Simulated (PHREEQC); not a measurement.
Part of a PHREEQC output (ion-association model, phreeqc.dat) (species under 1e-09 mol/kgw left out):

```
Initial solution 1.

-----------------------------Solution composition------------------------------

	Elements           Molality       Moles

	Cl                8.300e-02   8.300e-02
	F                 7.700e-02   7.700e-02
	N(-3)             1.000e-03   1.000e-03
	Si                1.500e-03   1.500e-03

----------------------------Description of solution----------------------------

                                       pH  =   1.146      Charge balance
                                       pe  =   4.000
    Specific Conductance (µS/cm,  25°C)  = 30706
                        Density (g/cm³)  =   0.99922
                               Volume (L)  =   1.00541
                        Activity of water  =   0.996
                 Ionic strength (mol/kgw)  =   8.854e-02
                       Mass of water (kg)  =   1.000e+00
                 Total alkalinity (eq/kg)  =  -1.590e-01
                       Temperature (°C)  =  25.00
                  Electrical balance (eq)  =  -2.343e-12
 Percent error, 100*(Cat-|An|)/(Cat+|An|)  =  -0.00
                               Iterations  =  15
                                  Total H  = 1.111694e+02
                                  Total O  = 5.550622e+01

----------------------------Distribution of species----------------------------

                                               Log       Log       Log    mole V
   Species          Molality    Activity  Molality  Activity     Gamma  cm³/mol

   H+              8.604e-02   7.144e-02    -1.065    -1.146    -0.081      0.00
   H2O             5.551e+01   9.959e-01     1.744    -0.002     0.000     18.07
Cl            8.300e-02
   Cl-             8.300e-02   6.435e-02    -1.081    -1.191    -0.111     18.32
F             7.700e-02
   HF              6.675e-02   6.813e-02    -1.176    -1.167     0.009     12.50
   SiF6-2          1.500e-03   5.866e-04    -2.824    -3.232    -0.408     43.58
   F-              8.250e-04   6.359e-04    -3.084    -3.197    -0.113     -1.06
   HF2-            2.109e-04   1.662e-04    -3.676    -3.779    -0.103     22.31
N(-3)         1.000e-03
   NH4+            1.000e-03   7.552e-04    -3.000    -3.122    -0.122     18.16
Si            1.500e-03
   SiF6-2          1.500e-03   5.866e-04    -2.824    -3.232    -0.408     43.58

------------------------------Saturation indices-------------------------------

  Phase               SI** log IAP   log K(298 K,   1 atm)

  Chalcedony       -6.10     -9.65   -3.55  SiO2
  H2(g)           -10.34    -13.44   -3.10  H2
  H2O(g)           -1.50     -0.00    1.50  H2O
  NH3(g)          -13.02    -11.22    1.80  NH3
  O2(g)           -62.61    -65.50   -2.89  O2
  Quartz           -5.67     -9.65   -3.98  SiO2
  SiO2(a)          -6.94     -9.65   -2.71  SiO2

**For a gas, SI = log10(fugacity). Fugacity = pressure * phi / 1 atm.
  For ideal gases, phi = 1.
```

**Question.** What share of the F does its main species hold, and what mean charge does dissolved F carry?

**Answer.** HF holds 87 % of the F; over all its species the charge per F is -0.05.

No solid was allowed to form. SiF6-2 is the database's only silicon fluoride. Rows of some solids may be left out of the saturation table. The pe isn't typed and stays at its default of 4, so the indices of metals, sulfur and redox gases mean little.
